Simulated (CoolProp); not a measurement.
A single-stage vapour-compression cycle with the fluid: evaporating at 271.15 K (dew point), condensing at 315.15 K (bubble point), superheat 5 K, subcooling 0 K, compressor efficiency 0.75, no pressure losses. The same conditions are run with several fluids, on thermodynamics alone (safety and materials aside).

The numbers come from the reference Helmholtz-energy equation of state of each fluid (1-butene: Lemmon 2005; sulfur dioxide: Gao 2016; n-perfluoropentane: Gao 2022; R125: Lemmon 2005; hydrogen chloride: Thol 2018; R1224YDZ: Akasaka 2023) in CoolProp.

Rank 1-butene, sulfur dioxide, n-perfluoropentane, R125, hydrogen chloride, R1224YDZ by cooling COP, highest first.

sulfur dioxide (3.88), 1-butene (3.86), R1224YDZ (3.82), n-perfluoropentane (3.24), R125 (3.04), hydrogen chloride (2.80)

```tsv
fluid	pressure ratio	discharge temperature (K)	refrigerating effect (kJ/kg)	volumetric capacity (kJ/m³)
1-butene	4.04	332.1	295	900
sulfur dioxide	4.67	408.6	324	1340
n-perfluoropentane	5.78	315.2	57.4	201
R125	3.35	327.3	78.8	3010
hydrogen chloride	2.78	383.0	215	10800
R1224YDZ	5.15	325.8	131	439
```

The compression ends wet for: n-perfluoropentane.
